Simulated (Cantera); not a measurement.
Standard-state values (1 bar) from the NASA 1993 polynomials, evaluated with Cantera. Values are per mole of reaction as written; species without (g) are pure solids or liquids, kept so even where they would boil at 1 bar. VN, VO: taken at fixed stoichiometry.

Problem. Between 400 and 1900 K, where is each reaction favourable under standard conditions?
- V2O5 → V2O3 + 2 O(g)
- V2O4 → O2(g) + 2 VO
- N2(g) + 10 VO2(g) → 4 V2O5 + 2 VN

Solution. 
- V2O5 → V2O3 + 2 O(g): ΔG° is 714 kJ at 400 K and 338 kJ at 1900 K; it stays positive (K < 1). ΔH° is 769 kJ and ΔS° 227 J/K at 1900 K.
- V2O4 → O2(g) + 2 VO: ΔG° is 493 kJ at 400 K and 279 kJ at 1900 K; it stays positive (K < 1). ΔH° is 436 kJ and ΔS° 83 J/K at 1900 K.
- N2(g) + 10 VO2(g) → 4 V2O5 + 2 VN: ΔG° is -3414 kJ at 400 K and -714 kJ at 1900 K; it stays negative (K > 1). ΔH° is -3649 kJ and ΔS° -1545 J/K at 1900 K.
